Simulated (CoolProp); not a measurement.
The fluid at 275.16 K and 0.389 MPa is throttled through a valve to 0.176 MPa with no heat exchange. The same conditions are run with several fluids, on thermodynamics alone (safety and materials aside).

Values from CoolProp's reference Helmholtz-energy equation of state of each fluid (CHF3 (R23): Penoncello 2003; R404A: Lemmon 2003; fluorine: de Reuck 1990; nitrous oxide: Lemmon 2006; R1132(E): Akasaka 2024). Blends and air are pseudo-pure fits.

Task: Rank CHF3 (R23), R404A, fluorine, nitrous oxide, R1132(E) by temperature change (K), highest first.

Result: fluorine (-0.5), nitrous oxide (-2.9), CHF3 (R23) (-3.6), R1132(E) (-4.5), R404A (-5.2)

```tsv
fluid	final density (kg/m³)
CHF3 (R23)	5.56
R404A	7.99
fluorine	2.93
nitrous oxide	3.47
R1132(E)	5.16
```
